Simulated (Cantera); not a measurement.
Source: NASA polynomial tables (part measured, part estimated), evaluated in Cantera. Values are per mole of reaction as written; species without (g) are pure solids or liquids, kept so even where they would boil at 1 bar.

Sr + Cl₂(g) = SrCl₂

```json
[
 {"T (K)": "748", "ΔH° (kJ)": "-821.1", "ΔS° (J/K)": "-147.8", "ΔG° (kJ)": "-710.5", "log10 K": "49.62", "condensed phases": "Sr(s), SrCl₂(s)"},
 {"T (K)": "798", "ΔH° (kJ)": "…", "ΔS° (J/K)": "…", "ΔG° (kJ)": "…", "log10 K": "…", "condensed phases": "Sr(s), SrCl₂(s)"},
 {"T (K)": "848", "ΔH° (kJ)": "-819.7", "ΔS° (J/K)": "-146.0", "ΔG° (kJ)": "-695.9", "log10 K": "42.86", "condensed phases": "Sr(s), SrCl₂(s)"},
 {"T (K)": "898", "ΔH° (kJ)": "-818.3", "ΔS° (J/K)": "-144.4", "ΔG° (kJ)": "-688.6", "log10 K": "40.05", "condensed phases": "Sr(s), SrCl₂(s)"},
 {"T (K)": "948", "ΔH° (kJ)": "…", "ΔS° (J/K)": "…", "ΔG° (kJ)": "…", "log10 K": "…", "condensed phases": "Sr(s), SrCl₂(s)"},
 {"T (K)": "998", "ΔH° (kJ)": "…", "ΔS° (J/K)": "…", "ΔG° (kJ)": "…", "log10 K": "…", "condensed phases": "Sr(s), SrCl₂(s)"},
 {"T (K)": "1048", "ΔH° (kJ)": "…", "ΔS° (J/K)": "…", "ΔG° (kJ)": "…", "log10 K": "…", "condensed phases": "Sr(l), SrCl₂(s)"}
]
```

Some entries are withheld; supply them.


- 798, ΔH° (kJ): -820.0
- 798, ΔS° (J/K): -146.4
- 798, ΔG° (kJ): -703.2
- 798, log10 K: 46.03
- 948, ΔH° (kJ): -816.7
- 948, ΔS° (J/K): -142.7
- 948, ΔG° (kJ): -681.4
- 948, log10 K: 37.55
- 998, ΔH° (kJ): -814.9
- 998, ΔS° (J/K): -140.9
- 998, ΔG° (kJ): -674.4
- 998, log10 K: 35.29
- 1048, ΔH° (kJ): -814.3
- 1048, ΔS° (J/K): -139.9
- 1048, ΔG° (kJ): -667.6
- 1048, log10 K: 33.27
